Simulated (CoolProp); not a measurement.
A simple Rankine cycle with R1234ze(E): condensing at 316.15 K, boiler at 2.91 MPa, turbine inlet 411.1 K, turbine efficiency 0.9, pump efficiency 0.8, no recuperator. Each further row changes one setting.

Values from CoolProp's reference Helmholtz-energy equation of state, Thol 2016.

```csv
case,thermal efficiency (%),net work (kJ/kg),heat in (kJ/kg),turbine exit temperature (K),volume ratio over the turbine
as stated,10.5,24.0,229,366.0,3.75
condensing temperature 308.15 K,11.9,(withheld),240,359.5,4.66
boiler pressure 2.04 MPa,(withheld),(withheld),240,381.2,2.50
turbine efficiency 0.8,9.2,21.1,229,368.8,3.79
```

Question: Complete the blanks.

Answer: 
- condensing temperature 308.15 K, net work (kJ/kg): 28.6
- boiler pressure 2.04 MPa, thermal efficiency (%): 7.9
- boiler pressure 2.04 MPa, net work (kJ/kg): 19.0
